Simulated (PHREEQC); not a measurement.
PHREEQC input (ion-association model, wateq4f.dat):

```
SOLUTION 1
  temp 45
  units mmol/kgw
  pH 7 charge
  N(5) 19
  Ba 9.5
END
```

Output:

```
Initial solution 1.

-----------------------------Solution composition------------------------------

	Elements           Molality       Moles

	Ba                9.500e-03   9.500e-03
	N(5)              1.900e-02   1.900e-02

----------------------------Description of solution----------------------------

                                       pH  =   6.694      Charge balance
                                       pe  =   4.000
                        Activity of water  =   1.000
                 Ionic strength (mol/kgw)  =   2.850e-02
                       Mass of water (kg)  =   1.000e+00
                 Total alkalinity (eq/kg)  =   1.680e-18
                       Temperature (°C)  =  45.00
                  Electrical balance (eq)  =   3.088e-18
 Percent error, 100*(Cat-|An|)/(Cat+|An|)  =   0.00
                               Iterations  =   4
                                  Total H  = 1.110124e+02
                                  Total O  = 5.556322e+01

----------------------------Distribution of species----------------------------

                                               Log       Log       Log    mole V
   Species          Molality    Activity  Molality  Activity     Gamma  cm³/mol

   H+              2.317e-07   2.021e-07    -6.635    -6.694    -0.059      0.00
   OH-             2.308e-07   1.943e-07    -6.637    -6.712    -0.075     (0)
   H2O             5.551e+01   9.995e-01     1.744    -0.000     0.000     18.19
Ba            9.500e-03
   Ba+2            9.500e-03   4.995e-03    -2.022    -2.301    -0.279     (0)
   BaOH+           9.829e-10   8.370e-10    -9.007    -9.077    -0.070     (0)
H(0)          4.768e-25
   H2              2.384e-25   2.400e-25   -24.623   -24.620     0.003     (0)
N(5)          1.900e-02
   NO3-            1.900e-02   1.593e-02    -1.721    -1.798    -0.076     (0)
O(0)          1.608e-37
   O2              8.039e-38   8.092e-38   -37.095   -37.092     0.003     (0)

------------------------------Saturation indices-------------------------------

  Phase               SI** log IAP   log K(318 K,   1 atm)

  H2(g)           -21.39    -24.62   -3.23  H2
  H2O(g)           -1.03     -0.00    1.03  H2O
  O2(g)           -34.08    -37.09   -3.01  O2

**For a gas, SI = log10(fugacity). Fugacity = pressure * phi / 1 atm.
  For ideal gases, phi = 1.
```

Precipitation was switched off in this run. Constants without temperature data keep their 25 °C values here. Rows of some solids may be left out of the saturation table. The pe isn't typed and stays at its default of 4, so the indices of metals, sulfur and redox gases mean little. Solids whose constants lack an enthalpy keep their 25 °C log K in the table.
